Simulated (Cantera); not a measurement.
A Cantera script and what it prints.

```python
import numpy as np
import cantera as ct

gas_names = """
    C CCL CCL2 CCL3 CCL4 CH CHCL CHCL3 CH2 CH2CL2 CH3 CH3CL CH4 C2 C2CL2 C2CL4 C2CL6 C2H C2HCL
    C2H2,acetylene C2H2,vinylidene C2H3,vinyl C2H4 C2H5 C2H6 C3 C3H3,propargyl C3H4,allene C3H4,propyne
    C3H4,cyclo- C3H5,allyl C3H6,propylene C3H6,cyclo- C3H7,n-propyl C3H7,i-propyl C3H8 C4 C4H2
    C4H4,1,3-cyclo- C4H6,butadiene C4H6,2-butyne C4H6,cyclo- C4H8,1-butene C4H8,cis2-buten
    C4H8,tr2-butene C4H8,isobutene C4H8,cyclo- C4H9,n-butyl C4H9,i-butyl C4H9,s-butyl C4H9,t-butyl
    C4H10,isobutane C4H10,n-butane C5 C5H6,1,3cyclo- C5H8,cyclo- C5H10,1-pentene C5H10,cyclo-
    C5H11,pentyl C5H11,t-pentyl C5H12,n-pentane C5H12,i-pentane CH3C(CH3)2CH3 C6H2 C6H5,phenyl C6H6
    C6H10,cyclo- C6H12,1-hexene C6H12,cyclo- C6H13,n-hexyl C7H7,benzyl C7H8 C7H14,1-heptene
    C7H15,n-heptyl C7H16,n-heptane C8H8,styrene C8H10,ethylbenz C8H16,1-octene C8H17,n-octyl
    C8H18,isooctane C8H18,n-octane C9H19,n-nonyl C10H8,naphthale C10H21,n-decyl C12H9,o-bipheny
    C12H10,bipheny CL CL2 H HCL H2 Si SiC SiC2 SiC4H12 SiCL SiCL2 SiCL3 SiCL4 SiH SiHCL3 SiH2 SiH2CL2
    SiH3 SiH3CL SiH4 Si2 Si2C Si3
""".split()
cond_names = """
    C(gr) C6H6(L) C7H8(L) C8H18(L),n-octa Si(cr) Si(L) SiC(b)
""".split()


def load(file, names, dense=False):
    # The tables refer to 1 bar. Condensed volumes are neglected.
    table = {s.name: s for s in ct.Species.list_from_file(file)}
    out = []
    for n in names:
        d = dict(table[n].input_data)
        d["thermo"] = dict(d["thermo"], **{"reference-pressure": 1e5})
        if dense:
            d["equation-of-state"] = {"model": "constant-volume", "density": "1e6 g/cm^3"}
        out.append(ct.Species.from_dict(d))
    return out


gas = ct.Solution(thermo="ideal-gas", species=load("nasa_gas.yaml", gas_names))
cond = {s.name: ct.Solution(thermo="fixed-stoichiometry", species=[s], name=s.name)
        for s in load("nasa_condensed.yaml", cond_names, dense=True)}
atoms = {
    'SiHCl3': {'Si': 1, 'H': 1, 'CL': 3},
    'C2H2': {'C': 2, 'H': 2},
    'H2': {'H': 2},
}
top_T = {'C(gr)': 4500, 'SiC(b)': 3050}  # K; cautious upper limits of use, not melting points


def equilibrate(T, P, feed):
    n = {}
    for name, mol in feed.items():
        for a, k in atoms[name].items():
            n[a] = n.get(a, 0.0) + k * mol
    gas.TPX = T, P, n
    mass = sum(n.values()) * gas.mean_molecular_weight
    gas.equilibrate("TP")
    valid = [c for c in cond.values() if c.min_temp <= T <= top_T.get(c.name, c.max_temp)]
    mix = ct.Mixture([(gas, mass / gas.mean_molecular_weight)] + [(c, 0.0) for c in valid])
    mix.T, mix.P = T, P
    mix.equilibrate("TP", solver="vcs", rtol=1e-11, max_steps=5000)
    return mix


results = []
T = 1723.15  # K
P = 1600  # Pa
for m in [0.023, 0.038, 0.061, 0.098, 0.16, 0.25, 0.41, 0.66, 1.1]:
    feed = {'SiHCl3': 1, 'C2H2': m, 'H2': 130}  # mol
    mix = equilibrate(T, P, feed)
    results.append((T, P, feed, dict(zip(mix.species_names, mix.species_moles))))

top = {s: max(r[3][s] / sum(r[3][g] for g in gas_names) for r in results) for s in gas_names}
cols = sorted((s for s in top if top[s] > 0.001), key=lambda s: -top[s])[:7]
seen = [c for c in cond_names if any(r[3].get(c, 0) > 1e-12 for r in results)]
print("log10 of partial pressures in bar; condensed amounts in mol")
print(f"{'n(C2H2)':>10s}" + "".join(f"{s[:9]:>10s}" for s in cols + seen))
for T, P, feed, n in results:
    ng = sum(n[g] for g in gas_names)
    print(f"{feed['C2H2']:10.4g}" + "".join(f"{np.log10(max(n[s] / ng * P / 1e5, 1e-99)):10.3f}" for s in cols)
          + "".join(f"{n.get(c, 0):10.4g}" for c in seen))
```

It prints:

```
log10 of partial pressures in bar; condensed amounts in mol
   n(C2H2)        H2       HCL         H     SiCL2     C(gr)     Si(L)    SiC(b)
     0.023    -1.806    -3.498    -4.641    -4.651         0    0.7544    0.0459
     0.038    -1.806    -3.498    -4.641    -4.651         0    0.7244    0.0759
     0.061    -1.806    -3.498    -4.641    -4.651         0    0.6784    0.1219
     0.098    -1.806    -3.498    -4.641    -4.651         0    0.6045    0.1959
      0.16    -1.806    -3.498    -4.641    -4.652         0    0.4805    0.3199
      0.25    -1.806    -3.499    -4.641    -4.652         0    0.3006    0.4999
      0.41    -1.806    -3.493    -4.641    -4.697         0         0    0.8199
      0.66    -1.806    -3.443    -4.642    -6.319    0.2986         0    0.9958
       1.1    -1.806    -3.445    -4.642    -6.322     1.179         0    0.9958
```

Method: chemical equilibrium by Gibbs-energy minimisation in Cantera with the NASA 1993 tables (ideal gas, pure condensed phases). Mutual solubility and eutectic melting of coexisting phases are not modelled. The tables' values for SiCl are old estimates; treat these amounts as uncertain. Gases not in the tables: Si2H6 and higher silanes.
